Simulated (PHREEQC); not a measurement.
PHREEQC input (ion-association model, phreeqc.dat):

```
SOLUTION 1
  temp 25
  units mol/kgw
  pH 7 charge
  S(6) 0.000194
  Na 0.000194
  P 0.046
  K 0.092
END
```

Output:

```
Initial solution 1.

-----------------------------Solution composition------------------------------

	Elements           Molality       Moles

	K                 9.200e-02   9.200e-02
	Na                1.940e-04   1.940e-04
	P                 4.600e-02   4.600e-02
	S(6)              1.940e-04   1.940e-04

----------------------------Description of solution----------------------------

                                       pH  =   9.011      Charge balance
                                       pe  =   4.000
    Specific Conductance (µS/cm,  25°C)  = 8397
                        Density (g/cm³)  =   1.00377
                               Volume (L)  =   1.00425
                        Activity of water  =   0.998
                 Ionic strength (mol/kgw)  =   1.332e-01
                       Mass of water (kg)  =   1.000e+00
                 Total alkalinity (eq/kg)  =   4.581e-02
                       Temperature (°C)  =  25.00
                  Electrical balance (eq)  =  -1.346e-14
 Percent error, 100*(Cat-|An|)/(Cat+|An|)  =  -0.00
                               Iterations  =  11
                                  Total H  = 1.110587e+02
                                  Total O  = 5.569101e+01

----------------------------Distribution of species----------------------------

                                               Log       Log       Log    mole V
   Species          Molality    Activity  Molality  Activity     Gamma  cm³/mol

   OH-             1.401e-05   1.036e-05    -4.854    -4.985    -0.131     -3.65
   H+              1.198e-09   9.747e-10    -8.922    -9.011    -0.090      0.00
   H2O             5.551e+01   9.977e-01     1.744    -0.001     0.000     18.07
H(0)          1.305e-29
   H2              6.523e-30   6.726e-30   -29.186   -29.172     0.013     28.61
K             9.200e-02
   K+              8.949e-02   6.647e-02    -1.048    -1.177    -0.129      9.28
   KHPO4-          2.482e-03   1.913e-03    -2.605    -2.718    -0.113     38.58
   KSO4-           3.298e-05   2.542e-05    -4.482    -4.595    -0.113     34.42
Na            1.940e-04
   Na+             1.885e-04   1.450e-04    -3.725    -3.839    -0.114     -1.03
   NaHPO4-         5.413e-06   4.173e-06    -5.267    -5.380    -0.113     43.08
   NaSO4-          5.131e-08   3.955e-08    -7.290    -7.403    -0.113     16.77
   NaOH            1.457e-19   1.502e-19   -18.837   -18.823     0.013     (0)
O(0)          1.779e-34
   O2              8.895e-35   9.172e-35   -34.051   -34.038     0.013     30.40
P             4.600e-02
   HPO4-2          4.312e-02   1.476e-02    -1.365    -1.831    -0.466      7.97
   KHPO4-          2.482e-03   1.913e-03    -2.605    -2.718    -0.113     38.58
   H2PO4-          3.006e-04   2.317e-04    -3.522    -3.635    -0.113     33.67
   PO4-3           9.260e-05   6.827e-06    -4.033    -5.166    -1.132    -20.54
   NaHPO4-         5.413e-06   4.173e-06    -5.267    -5.380    -0.113     43.08
   H3PO4           3.225e-11   3.326e-11   -10.491   -10.478     0.013     47.41
S(6)          1.940e-04
   SO4-2           1.610e-04   5.443e-05    -3.793    -4.264    -0.471     15.77
   KSO4-           3.298e-05   2.542e-05    -4.482    -4.595    -0.113     34.42
   NaSO4-          5.131e-08   3.955e-08    -7.290    -7.403    -0.113     16.77
   HSO4-           6.738e-12   5.159e-12   -11.171   -11.287    -0.116     40.58

------------------------------Saturation indices-------------------------------

  Phase               SI** log IAP   log K(298 K,   1 atm)

  H2(g)           -26.07    -29.17   -3.10  H2
  H2O(g)           -1.50     -0.00    1.50  H2O
  O2(g)           -31.15    -34.04   -2.89  O2

**For a gas, SI = log10(fugacity). Fugacity = pressure * phi / 1 atm.
  For ideal gases, phi = 1.
```

This is a speciation only: nothing precipitates in the calculation. Rows of some solids may be left out of the saturation table. The pe isn't typed and stays at its default of 4, so the indices of metals, sulfur and redox gases mean little.
